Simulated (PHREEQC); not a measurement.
Consider water at 25 °C with 0.0087 mol/kgw H3PO4, 0.00046 mol/kgw HF and 0.00081 mol/kgw H3AsO4. Closed to the air; pH follows from the charge balance.

All values are PHREEQC results (ion-association model, wateq4f.dat), not measurements.

Each row changes one thing in this solution. This is a speciation only: nothing precipitates in the calculation.

```tsv
case	pH	ionic strength (mol/kgw)	H2PO4- (mol/kgw)	H3PO4 (mol/kgw)	HF (mol/kgw)	F- (mol/kgw)
as made	2.29	0.00557	0.00510	0.00360	0.000403	5.62e-5
H3AsO4 left out	2.31	0.00527	0.00521	0.00349	0.000400	5.88e-5
diluted 10-fold with water	3.08	0.000868	0.000777	9.30e-5	2.53e-5	2.07e-5
0.0025 mol/kgw Na2CO3 added	2.65	0.00740	0.00670	0.00200	0.000345	0.000114
temperature from 25 to 75 °C	2.36	0.00475	0.00436	0.00434	0.000433	2.67e-5
```

Complexes and solids missing from the database can't appear. H3PO4, which wateq4f.dat lacks, is added to it with the constant of phreeqc.dat. Away from 25 °C the constants follow the database's enthalpies or fits; those with neither stay at their 25 °C values.
